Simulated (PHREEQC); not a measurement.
Solution (25 °C): 0.0009 mol/kgw CdCl2 and 0.022 mol/kgw MnSO4. Closed to the air; pH follows from the charge balance.

Computed with PHREEQC (ion-association model, phreeqc.dat).

Task: Give the saturation index SI = log(IAP/K) of Cd(OH)2 (Cd(OH)2), Pyrochroite (Mn(OH)2), before anything precipitates. Which could form?

Result: Cd(OH)2 -4.48; Pyrochroite -4.50. All of them are undersaturated. (pH 6.44.)
